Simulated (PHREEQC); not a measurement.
PHREEQC input (ion-association model, wateq4f.dat):

```
SOLUTION 1
  temp 20
  units mol/kgw
  pH 7 charge
  Na 0.014
END
SELECTED_OUTPUT 1
  -reset false
  -pH true
  -pe true
  -ionic_strength true
  -water true
  -totals Ag C I Na C(-4) C(4)
  -molalities H+ Ag+ CO3-2 I- Na+ CO2 HCO3- NaCO3- NaHCO3 O2
    OH- AgI AgI2- AgOH Ag(OH)2- AgI3-2 AgI4-3
  -equilibrium_phases Iodyrite Ag2O Ag2CO3 Nahcolite Natron
PRINT
  -reset false
USE solution 1
REACTION 1
  Na2CO3 1
  0 0.00208 0.00417 0.00625 0.00833 0.0104 0.0125 0.0146 0.0167 0.0187 0.0208 0.0229 0.025 moles
EQUILIBRIUM_PHASES 1
  Iodyrite 0 0.5
  Ag2O 0 0
  Ag2CO3 0 0
  Nahcolite 0 0
  Natron 0 0
  O2(g) -0.68 10
END
```

Selected output (columns that matter, 13 of 13 rows; Na2CO3 added (mol) added in front):

```
Na2CO3 added (mol)	pH	mu	Ag	C	I	Na	m_Ag+	m_CO3-2	m_I-	m_Na+	m_NaCO3-	m_OH-	m_AgOH	m_Ag(OH)2-
0	12.262	0.014	1.738e-08	0	1.738e-08	0.014	2.893e-09	0	1.7224e-08	0.014	0	0.014	4.6793e-09	9.6513e-09
0.00208	12.254	0.019679	1.7428e-08	0.00208	1.7428e-08	0.01816	2.9911e-09	0.0017914	1.7272e-08	0.017887	0.0002725	0.014016	4.6594e-09	9.6211e-09
0.00417	12.248	0.025247	1.7465e-08	0.00417	1.7465e-08	0.02234	3.0722e-09	0.0035229	1.7309e-08	0.021724	0.00061611	0.014031	4.642e-09	9.5949e-09
0.00625	12.242	0.030671	1.7495e-08	0.00625	1.7495e-08	0.0265	3.1413e-09	0.0051884	1.7339e-08	0.025483	0.0010169	0.014045	4.6265e-09	9.5715e-09
0.00833	12.238	0.035994	1.752e-08	0.00833	1.752e-08	0.03066	3.202e-09	0.0068037	1.7364e-08	0.029191	0.0014687	0.014058	4.6124e-09	9.5499e-09
0.0104	12.234	0.041203	1.754e-08	0.0104	1.754e-08	0.0348	3.2561e-09	0.0083671	1.7385e-08	0.032836	0.0019631	0.01407	4.5992e-09	9.5298e-09
0.0125	12.23	0.046406	1.7558e-08	0.0125	1.7558e-08	0.039	3.3058e-09	0.009913	1.7403e-08	0.036493	0.0025055	0.014082	4.5867e-09	9.5106e-09
0.0146	12.227	0.051535	1.7573e-08	0.0146	1.7573e-08	0.0432	3.3512e-09	0.011422	1.7418e-08	0.040113	0.0030853	0.014093	4.5749e-09	9.4923e-09
0.0167	12.223	0.056597	1.7586e-08	0.0167	1.7586e-08	0.0474	3.393e-09	0.012897	1.7431e-08	0.043699	0.003699	0.014104	4.5636e-09	9.4747e-09
0.0187	12.221	0.061359	1.7596e-08	0.0187	1.7596e-08	0.0514	3.4301e-09	0.014274	1.7442e-08	0.047085	0.0043128	0.014114	4.5533e-09	9.4585e-09
0.0208	12.218	0.066303	1.7606e-08	0.0208	1.7606e-08	0.0556	3.4664e-09	0.015691	1.7451e-08	0.050612	0.0049856	0.014124	4.543e-09	9.4421e-09
0.0229	12.216	0.071193	1.7613e-08	0.0229	1.7613e-08	0.0598	3.5004e-09	0.017081	1.7459e-08	0.054112	0.0056856	0.014134	4.533e-09	9.4261e-09
0.025	12.213	0.076032	1.762e-08	0.025	1.762e-08	0.064	3.5323e-09	0.018446	1.7466e-08	0.057586	0.006411	0.014143	4.5233e-09	9.4106e-09
```

Complexes and solids missing from the database can't appear.
